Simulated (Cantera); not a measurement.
Input (Python, Cantera) and output of one run.

```python
import numpy as np
import cantera as ct

gas_names = [...]  # 109 gases of nasa_gas.yaml made of C, Cl, H, Si
cond_names = """
    C(gr) C6H6(L) C7H8(L) C8H18(L),n-octa Si(cr) Si(L) SiC(b)
""".split()


# ... load() reads the species with a 1 bar reference pressure and builds the phases ...
atoms = {
    'SiCl4': {'Si': 1, 'CL': 4},
    'CH4': {'C': 1, 'H': 4},
    'H2': {'H': 2},
}
top_T = {'C(gr)': 4500, 'SiC(b)': 3050}  # K; cautious upper limits of use, not melting points


# ... equilibrate(T, P, feed) seeds the gas with the atoms and calls Mixture.equilibrate('TP', solver="vcs", rtol=1e-11, max_steps=5000) ...
results = []
P = 480  # Pa
for T in [1423, 1498, 1573, 1648, 1723, 1798, 1873, 1948, 2023, 2098, 2173]:
    for m in [31, 56, 100, 180, 340, 610, 1100]:
        feed = {'SiCl4': 1, 'CH4': 0.014, 'H2': m}  # mol
        mix = equilibrate(T, P, feed)
        results.append((T, P, feed, dict(zip(mix.species_names, mix.species_moles))))

for T, P, feed, n in results:
    print(f"{T:7g} {feed['H2']:10.4g}  " + (" + ".join(c for c in cond_names if n.get(c, 0) > 1e-12) or "gas only"))
```

Result:

```
   1423         31  Si(cr) + SiC(b)
   1423         56  Si(cr) + SiC(b)
   1423        100  Si(cr) + SiC(b)
   1423        180  Si(cr) + SiC(b)
   1423        340  Si(cr) + SiC(b)
   1423        610  Si(cr) + SiC(b)
   1423       1100  Si(cr) + SiC(b)
   1498         31  Si(cr) + SiC(b)
   1498         56  Si(cr) + SiC(b)
   1498        100  Si(cr) + SiC(b)
   1498        180  Si(cr) + SiC(b)
   1498        340  Si(cr) + SiC(b)
   1498        610  Si(cr) + SiC(b)
   1498       1100  Si(cr) + SiC(b)
   1573         31  Si(cr) + SiC(b)
   1573         56  Si(cr) + SiC(b)
   1573        100  Si(cr) + SiC(b)
   1573        180  Si(cr) + SiC(b)
   1573        340  Si(cr) + SiC(b)
   1573        610  Si(cr) + SiC(b)
   1573       1100  Si(cr) + SiC(b)
   1648         31  Si(cr) + SiC(b)
   1648         56  Si(cr) + SiC(b)
   1648        100  Si(cr) + SiC(b)
   1648        180  Si(cr) + SiC(b)
   1648        340  Si(cr) + SiC(b)
   1648        610  Si(cr) + SiC(b)
   1648       1100  Si(cr) + SiC(b)
   1723         31  Si(L) + SiC(b)
   1723         56  Si(L) + SiC(b)
   1723        100  Si(L) + SiC(b)
   1723        180  Si(L) + SiC(b)
   1723        340  Si(L) + SiC(b)
   1723        610  Si(L) + SiC(b)
   1723       1100  Si(L) + SiC(b)
   1798         31  Si(L) + SiC(b)
   1798         56  Si(L) + SiC(b)
   1798        100  Si(L) + SiC(b)
   1798        180  Si(L) + SiC(b)
   1798        340  Si(L) + SiC(b)
   1798        610  Si(L) + SiC(b)
   1798       1100  Si(L) + SiC(b)
   1873         31  Si(L) + SiC(b)
   1873         56  Si(L) + SiC(b)
   1873        100  Si(L) + SiC(b)
   1873        180  Si(L) + SiC(b)
   1873        340  Si(L) + SiC(b)
   1873        610  SiC(b)
   1873       1100  gas only
   1948         31  Si(L) + SiC(b)
   1948         56  Si(L) + SiC(b)
   1948        100  Si(L) + SiC(b)
   1948        180  gas only
   1948        340  gas only
   1948        610  gas only
   1948       1100  gas only
   2023         31  SiC(b)
   2023         56  gas only
   2023        100  gas only
   2023        180  gas only
   2023        340  gas only
   2023        610  gas only
   2023       1100  gas only
   2098         31  gas only
   2098         56  gas only
   2098        100  gas only
   2098        180  gas only
   2098        340  gas only
   2098        610  gas only
   2098       1100  gas only
   2173         31  gas only
   2173         56  gas only
   2173        100  gas only
   2173        180  gas only
   2173        340  gas only
   2173        610  gas only
   2173       1100  gas only
```

Equilibrium computed with Cantera from the NASA thermochemical tables; the gas is ideal and each condensed phase is pure. Mutual solubility and eutectic melting of coexisting phases are not modelled. The tables' values for SiCl3 are old estimates.
